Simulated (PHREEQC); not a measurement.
PHREEQC input (Pitzer model, pitzer.dat):

```
SOLUTION 1
  temp 25
  pressure 300
  units mol/kgw
  pH 7 charge
  K 0.49
  Si 0.0009
  C(4) 0.19
END
```

Output (species under 1e-12 mol/kgw left out):

```
Initial solution 1.

-----------------------------Solution composition------------------------------

	Elements           Molality       Moles

	C(4)              1.900e-01   1.900e-01
	K                 4.900e-01   4.900e-01
	Si                9.000e-04   9.000e-04

----------------------------Description of solution----------------------------

                                       pH  =  12.808      Charge balance
                                       pe  =   4.000
    Specific Conductance (µS/cm,  25°C)  = 52062
                        Density (g/cm³)  =   1.03754
                               Volume (L)  =   0.99513
                        Activity of water  =   0.988
                 Ionic strength (mol/kgw)  =   6.806e-01
                       Mass of water (kg)  =   1.000e+00
                 Total alkalinity (eq/kg)  =   4.900e-01
                       Total CO2 (mol/kg)  =   1.900e-01
                       Temperature (°C)  =  25.00
                           Pressure (atm)  = 300.00
                  Electrical balance (eq)  =  -1.402e-10
 Percent error, 100*(Cat-|An|)/(Cat+|An|)  =  -0.00
                               Iterations  =  20
                         Gamma iterations  =   4
                      Osmotic coefficient  =   0.85015
                         Density of water  =   1.01026
                                  Total H  = 1.111231e+02
                                  Total O  = 5.618836e+01

----------------------------Distribution of species----------------------------

                                                    MacInnes  MacInnes
                                MacInnes       Log       Log       Log    mole V
   Species          Molality    Activity  Molality  Activity     Gamma  cm³/mol

   OH-             1.085e-01   8.149e-02    -0.964    -1.089    -0.125     -1.65
   H2O             5.551e+01   9.880e-01     1.744    -0.005     0.000     17.83
C(4)          1.900e-01
   CO3-2           1.899e-01   3.710e-02    -0.722    -1.431    -0.709      1.53
   HCO3-           1.472e-04   9.260e-05    -3.832    -4.033    -0.201     26.84
   CO2             2.237e-11   2.352e-11   -10.650   -10.629     0.022     34.29
K             4.900e-01
   K+              4.900e-01   3.043e-01    -0.310    -0.517    -0.207     10.55
Si            9.000e-04
   H2SiO4-2        7.028e-04   7.012e-05    -3.153    -4.154    -1.001     (0)
   H3SiO4-         1.971e-04   1.120e-04    -3.705    -3.951    -0.245     29.42
   H4SiO4          8.670e-08   8.927e-08    -7.062    -7.049     0.013     52.46

------------------------------Saturation indices-------------------------------

  Phase               SI** log IAP   log K(298 K, 300 atm)

  Chalcedony       -3.52     -7.04   -3.52  SiO2
  CO2(g)           -8.98    -10.63   -1.65  CO2
  H2O(g)           -1.41     -0.01    1.41  H2O
  Kalicinite       -4.75    -14.75  -10.00  KHCO3
  Quartz           -3.09     -7.04   -3.95  SiO2
  SiO2(a)          -4.42     -7.04   -2.61  SiO2

**For a gas, SI = log10(fugacity). Fugacity = pressure * phi / 1 atm.
  For ideal gases, phi = 1.
```

Precipitation was switched off in this run. Species that the database lacks are ignored. Under pressure, the constants of complexes without a molar volume in the database are unreliable. Rows of some solids may be left out of the saturation table. The pe isn't typed and stays at its default of 4, so the indices of metals, sulfur and redox gases mean little. Solids without a molar volume get a wrong pressure term in the table.
